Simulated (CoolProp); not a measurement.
A single-stage vapour-compression cycle with isopentane: evaporating at 305.15 K (dew point), condensing at 329.15 K (bubble point), superheat 5 K, subcooling 0 K, compressor efficiency 0.6, no pressure losses. Each further row changes one setting.

Model: reference Helmholtz-energy equation of state, Lemmon 2006, in CoolProp. It is a short technical equation, of lower accuracy than the large ones.

```json
[
 {"case": "as stated", "cooling COP": "6.89", "pressure ratio": "2.09", "discharge temperature (K)": "336.5", "refrigerating effect (kJ/kg)": "292", "volumetric capacity (kJ/m³)": "999"},
 {"case": "evaporating temperature 310.15 K", "cooling COP": "9.03", "pressure ratio": "1.77", "discharge temperature (K)": "335.8", "refrigerating effect (kJ/kg)": "?", "volumetric capacity (kJ/m³)": "1200"},
 {"case": "condensing temperature 324.15 K", "cooling COP": "?", "pressure ratio": "1.81", "discharge temperature (K)": "331.4", "refrigerating effect (kJ/kg)": "304", "volumetric capacity (kJ/m³)": "1040"},
 {"case": "subcooling 5 K", "cooling COP": "7.17", "pressure ratio": "2.09", "discharge temperature (K)": "336.5", "refrigerating effect (kJ/kg)": "304", "volumetric capacity (kJ/m³)": "1040"},
 {"case": "superheat 15 K", "cooling COP": "?", "pressure ratio": "2.09", "discharge temperature (K)": "346.5", "refrigerating effect (kJ/kg)": "309", "volumetric capacity (kJ/m³)": "1020"},
 {"case": "compressor efficiency 0.5", "cooling COP": "5.74", "pressure ratio": "2.09", "discharge temperature (K)": "340.9", "refrigerating effect (kJ/kg)": "292", "volumetric capacity (kJ/m³)": "999"}
]
```

**Question.** What belongs in the gaps?

**Answer.** 
- evaporating temperature 310.15 K, refrigerating effect (kJ/kg): 299
- condensing temperature 324.15 K, cooling COP: 8.92
- superheat 15 K, cooling COP: 7.03
